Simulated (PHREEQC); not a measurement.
## Geothermal or formation water: speciation

Model water analysis in mmol/kgw, 60 °C, pH 7.85, pe 0.5:

```tsv
constituent	mmol/kgw
Na	515
K	3.66
Ca	4.69
Mg	8.68
Cl	502
S(6)	12.9
Alkalinity (meq/kgw)	0.116
Br	0.497
Si	0.323
Sr	1.53
```

Cl is adjusted to close the charge balance.
Valence states are taken as typed.

Computed with PHREEQC (ion-association model, wateq4f.dat).

Each row changes one thing in this solution. Precipitation was switched off in this run.

```json
[
 {"case": "as made", "Mg+2 (mol/kgw)": "0.00749", "SO4-2 (mol/kgw)": "0.00717", "HCO3- (mol/kgw)": "4.88e-5", "H3SiO4- (mol/kgw)": "1.56e-5", "MgOH+ (mol/kgw)": "1.22e-5", "CO3-2 (mol/kgw)": "8.24e-7", "SI of Quartz (SiO2)": "+0.08", "SI of Celestite (SrSO4)": "+0.42"},
 {"case": "pH from 7.85 to 7.55 at the same alkalinity", "Mg+2 (mol/kgw)": "0.00750", "SO4-2 (mol/kgw)": "0.00717", "HCO3- (mol/kgw)": "6.96e-5", "H3SiO4- (mol/kgw)": "8.02e-6", "MgOH+ (mol/kgw)": "6.10e-6", "CO3-2 (mol/kgw)": "5.90e-7", "SI of Quartz (SiO2)": "+0.09", "SI of Celestite (SrSO4)": "+0.42"},
 {"case": "temperature from 60 to 75 °C at the same typed pH", "Mg+2 (mol/kgw)": "0.00728", "SO4-2 (mol/kgw)": "0.00699", "HCO3- (mol/kgw)": "2.11e-5", "H3SiO4- (mol/kgw)": "2.11e-5", "MgOH+ (mol/kgw)": "[?]", "CO3-2 (mol/kgw)": "3.84e-7", "SI of Quartz (SiO2)": "-0.10", "SI of Celestite (SrSO4)": "[?]"},
 {"case": "Na from 515 to 1540 mmol/kgw", "Mg+2 (mol/kgw)": "[?]", "SO4-2 (mol/kgw)": "0.00541", "HCO3- (mol/kgw)": "2.71e-5", "H3SiO4- (mol/kgw)": "2.18e-5", "MgOH+ (mol/kgw)": "1.57e-5", "CO3-2 (mol/kgw)": "5.88e-7", "SI of Quartz (SiO2)": "+0.20", "SI of Celestite (SrSO4)": "+0.09"}
]
```

**Question.** Complete the blanks.

**Answer.** 
- temperature from 60 to 75 °C at the same typed pH, MgOH+ (mol/kgw): 3.22e-5
- temperature from 60 to 75 °C at the same typed pH, SI of Celestite (SrSO4): +0.47
- Na from 515 to 1540 mmol/kgw, Mg+2 (mol/kgw): 0.00811

The ionic strength passes 0.7 mol/kgw, the rough limit of the ion-association models, in Na from 515 to 1540 mmol/kgw. Species that the database lacks are ignored. Some of these states are supersaturated (in Celestite, Quartz (slow to form), for instance). Constants without temperature data keep their 25 °C values here.
